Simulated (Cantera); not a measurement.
Feed: 1 mol C2F6, equilibrated at 3075 K and 0.190 bar.

Equilibrium computed with Cantera from the NASA thermochemical tables; the gas is ideal and each condensed phase is pure. Candidate condensed phases: C; 13 gas species. The feed counts by its element totals alone. Gases not in the tables: C2F6 and larger saturated fluorocarbons. The numbers say what is thermodynamically allowed, not how fast it happens.

Base state: F 0.610, CF2 0.298, CF 0.0821, CF3 0.00362, C3 0.00358, CF4 0.00150, C 0.000535, C2 0.000369 (mole fractions); condensed: C(graphite).

Problem. What changes in the equilibrium state with this change: pressure from 0.190 bar to 97.0 Pa?

Solution. 
```csv
species,before,after
F,0.610,0.834
C3,0.00358,0.0570
CF,0.0821,0.0486
CF2,0.298,0.00123
C,0.000535,0.0454
C2,0.000369,0.0136
CF4,0.00150,<1e-9
CF3,0.00362,1.04e-7
C2F2,0.000206,3.68e-7
C4,1.49e-5,0.000103
C5,8.18e-5,0.000244
"C(graphite), mol",0.170,0
```
